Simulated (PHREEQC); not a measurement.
0.59 mol of Pyrite (FeS2) reacts with 1 kg of water holding 0.015 mol NaCl and 0.082 mol H2SO4 at 25 °C by the database's rate law, with log area -0.4 (m² per mol), exponents 0.67, 0.5 (O2) and -0.11 (H+). Oxygen alone is held at its pressure in air (log pO2 = -0.68). No CO2 enters from the air. No other solid was allowed to form.

Base run: PHREEQC, ion-association model, phreeqc.dat. Each further column changes one thing. The table gives dissolved Fe (mol/kgw).

```json
[
 {"time (s)": "30000", "base": "9.44e-7", "surface area ten times larger": "9.44e-6"},
 {"time (s)": "75400", "base": "2.37e-6", "surface area ten times larger": "2.37e-5"},
 {"time (s)": "189000", "base": "5.95e-6", "surface area ten times larger": "5.95e-5"},
 {"time (s)": "475000", "base": "1.49e-5", "surface area ten times larger": "0.000149"},
 {"time (s)": "1890000", "base": "5.95e-5", "surface area ten times larger": "0.000594"},
 {"time (s)": "4750000", "base": "0.000149", "surface area ten times larger": "0.00149"},
 {"time (s)": "1.19e7", "base": "0.000374", "surface area ten times larger": "0.00373"},
 {"time (s)": "3.00e7", "base": "0.000943", "surface area ten times larger": "0.00938"}
]
```
